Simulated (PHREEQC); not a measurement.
Part of a PHREEQC output (ion-association model, wateq4f.dat) (species under 1e-09 mol/kgw left out):

```
Initial solution 1.

-----------------------------Solution composition------------------------------

	Elements           Molality       Moles

	B                 2.610e-02   2.610e-02
	Cl                3.200e-03   3.200e-03
	F                 3.470e-01   3.470e-01
	N(-3)             8.600e-02   8.600e-02
	Si                4.300e-02   4.300e-02

----------------------------Description of solution----------------------------

                                       pH  =   1.727      Charge balance
                                       pe  =   4.000
                        Activity of water  =   0.997
                 Ionic strength (mol/kgw)  =   1.510e-01
                       Mass of water (kg)  =   1.000e+00
                 Total alkalinity (eq/kg)  =  -2.642e-01
                       Temperature (°C)  =  40.00
                  Electrical balance (eq)  =  -8.375e-13
 Percent error, 100*(Cat-|An|)/(Cat+|An|)  =  -0.00
                               Iterations  =  11
                                  Total H  = 1.114069e+02
                                  Total O  = 5.552450e+01

----------------------------Distribution of species----------------------------

                                               Log       Log       Log    mole V
   Species          Molality    Activity  Molality  Activity     Gamma  cm³/mol

   H+              2.328e-02   1.873e-02    -1.633    -1.727    -0.094      0.00
   H2O             5.551e+01   9.968e-01     1.744    -0.001     0.000     18.16
B             2.610e-02
   BF4-            2.084e-02   1.462e-02    -1.681    -1.835    -0.154     (0)
   H3BO3           3.807e-03   3.942e-03    -2.419    -2.404     0.015     (0)
   BF3OH-          1.148e-03   8.054e-04    -2.940    -3.094    -0.154     (0)
   BF2(OH)2-       2.996e-04   2.101e-04    -3.523    -3.678    -0.154     (0)
   BF(OH)3-        6.277e-07   4.402e-07    -6.202    -6.356    -0.154     (0)
Cl            3.200e-03
   Cl-             3.200e-03   2.328e-03    -2.495    -2.633    -0.138     (0)
F             3.470e-01
   SiF6-2          4.172e-02   1.332e-02    -1.380    -1.875    -0.496     (0)
   BF4-            2.084e-02   1.462e-02    -1.681    -1.835    -0.154     (0)
   HF              8.655e-03   8.961e-03    -2.063    -2.048     0.015     (0)
   BF3OH-          1.148e-03   8.054e-04    -2.940    -3.094    -0.154     (0)
   F-              3.337e-04   2.415e-04    -3.477    -3.617    -0.140     (0)
   BF2(OH)2-       2.996e-04   2.101e-04    -3.523    -3.678    -0.154     (0)
   H2F2            1.159e-04   1.200e-04    -3.936    -3.921     0.015     (0)
   HF2-            1.255e-05   9.084e-06    -4.901    -5.042    -0.140     (0)
   BF(OH)3-        6.277e-07   4.402e-07    -6.202    -6.356    -0.154     (0)
N(-3)         8.600e-02
   NH4+            8.600e-02   6.480e-02    -1.066    -1.188    -0.123     (0)
   NH3             5.394e-09   5.394e-09    -8.268    -8.268     0.000     (0)
Si            4.300e-02
   SiF6-2          4.172e-02   1.332e-02    -1.380    -1.875    -0.496     (0)
   H4SiO4          1.278e-03   1.323e-03    -2.894    -2.878     0.015     (0)

------------------------------Saturation indices-------------------------------

  Phase               SI** log IAP   log K(313 K,   1 atm)

  Chalcedony        0.51     -2.88   -3.39  SiO2
  Cristobalite      0.52     -2.88   -3.39  SiO2
  H2(g)           -11.45    -14.67   -3.21  H2
  H2O(g)           -1.14     -0.00    1.14  H2O
  NH3(g)           -9.75     -8.27    1.48  NH3
  O2(g)           -55.46    -58.44   -2.98  O2
  Quartz            0.89     -2.88   -3.77  SiO2
  Silicagel        -0.01     -2.88   -2.86  SiO2
  SiO2(a)          -0.28     -2.88   -2.59  SiO2

**For a gas, SI = log10(fugacity). Fugacity = pressure * phi / 1 atm.
  For ideal gases, phi = 1.
```

Task: What share of the Si does its main species hold, and what mean charge does dissolved Si carry?

Result: SiF6-2 holds 97 % of the Si; over all its species the charge per Si is -1.94.

This is a speciation only: nothing precipitates in the calculation. Examples of supersaturated solids here: Quartz (slow to form), Chalcedony (slow to form). Others may be too. Complexes and solids missing from the database can't appear. Away from 25 °C the constants follow the database's enthalpies or fits; those with neither stay at their 25 °C values. SiF6-2 is the database's only silicon fluoride. Real BF4- forms and hydrolyses slowly; the run takes it at equilibrium. Rows of some solids may be left out of the saturation table. The pe isn't typed and stays at its default of 4, so the indices of metals, sulfur and redox gases mean little. Solids whose constants lack an enthalpy keep their 25 °C log K in the table.
